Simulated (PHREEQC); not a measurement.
Part of a PHREEQC output (ion-association model, wateq4f.dat) (species under 1e-09 mol/kgw left out):

```
Initial solution 1.

-----------------------------Solution composition------------------------------

	Elements           Molality       Moles

	As(5)             6.800e-02   6.800e-02
	Cl                4.200e-02   4.200e-02
	Fe(3)             1.400e-02   1.400e-02

----------------------------Description of solution----------------------------

                                       pH  =   1.751      Charge balance
                                       pe  =   4.000
                        Activity of water  =   0.998
                 Ionic strength (mol/kgw)  =   9.346e-02
                       Mass of water (kg)  =   1.000e+00
                 Total alkalinity (eq/kg)  =  -9.600e-02
                       Temperature (°C)  =  10.00
                  Electrical balance (eq)  =  -5.203e-14
 Percent error, 100*(Cat-|An|)/(Cat+|An|)  =  -0.00
                               Iterations  =  17
                                  Total H  = 1.112185e+02
                                  Total O  = 5.577927e+01

----------------------------Distribution of species----------------------------

                                               Log       Log       Log    mole V
   Species          Molality    Activity  Molality  Activity     Gamma  cm³/mol

   H+              2.134e-02   1.774e-02    -1.671    -1.751    -0.080      0.00
   H2O             5.551e+01   9.976e-01     1.744    -0.001     0.000     18.02
As(5)         6.800e-02
   H3AsO4          4.771e-02   4.875e-02    -1.321    -1.312     0.009     (0)
   H2AsO4-         2.029e-02   1.602e-02    -1.693    -1.795    -0.103     (0)
   HAsO4-2         1.501e-07   5.832e-08    -6.824    -7.234    -0.410     (0)
Cl            4.200e-02
   Cl-             3.876e-02   2.999e-02    -1.412    -1.523    -0.111     (0)
   FeCl+2          2.656e-03   1.042e-03    -2.576    -2.982    -0.406     (0)
   FeCl2+          2.917e-04   2.303e-04    -3.535    -3.638    -0.103     (0)
   FeCl3           6.759e-07   6.906e-07    -6.170    -6.161     0.009     (0)
Fe(3)         1.400e-02
   Fe+3            1.001e-02   1.899e-03    -2.000    -2.722    -0.722     (0)
   FeCl+2          2.656e-03   1.042e-03    -2.576    -2.982    -0.406     (0)
   FeOH+2          6.933e-04   2.720e-04    -3.159    -3.565    -0.406     (0)
   FeCl2+          2.917e-04   2.303e-04    -3.535    -3.638    -0.103     (0)
   Fe2(OH)2+4      1.677e-04   3.826e-06    -3.776    -5.417    -1.642     (0)
   Fe3(OH)4+5      3.510e-06   9.552e-09    -5.455    -8.020    -2.565     (0)
   Fe(OH)2+        3.495e-06   2.783e-06    -5.457    -5.556    -0.099     (0)
   FeCl3           6.759e-07   6.906e-07    -6.170    -6.161     0.009     (0)

------------------------------Saturation indices-------------------------------

  Phase               SI** log IAP   log K(283 K,   1 atm)

  As2O5(cr)       -11.14     -2.62    8.52  As2O5
  Fe(OH)2.7Cl.3     4.59      1.55   -3.04  Fe(OH)2.7Cl0.3
  Fe(OH)3(a)       -2.36      2.53    4.89  Fe(OH)3
  Goethite          2.97      2.53   -0.44  FeOOH
  H2(g)           -11.50    -14.58   -3.08  H2
  H2O(g)           -1.92     -0.00    1.92  H2O
  Hematite          7.87      5.06   -2.81  Fe2O3
  Maghemite        -1.33      5.06    6.39  Fe2O3
  O2(g)           -65.55    -68.31   -2.77  O2
  Scorodite         0.22    -20.03  -20.25  FeAsO4:2H2O

**For a gas, SI = log10(fugacity). Fugacity = pressure * phi / 1 atm.
  For ideal gases, phi = 1.
```

Problem. What share of the As does its main species hold, and what mean charge does dissolved As carry?

Solution. H3AsO4 holds 70 % of the As; over all its species the charge per As is -0.30.

No solid was allowed to form. The solution is supersaturated, for example in Hematite (slow to form), Goethite (slow to form), so a real one may precipitate; this is no full list. The database's scorodite may be far more soluble than the real mineral, and it has no iron arsenate complexes; the constant wasn't checked at its source. Constants without temperature data keep their 25 °C values here. Rows of some solids may be left out of the saturation table. The pe isn't typed and stays at its default of 4, so the indices of metals, sulfur and redox gases mean little. Solids whose constants lack an enthalpy keep their 25 °C log K in the table.
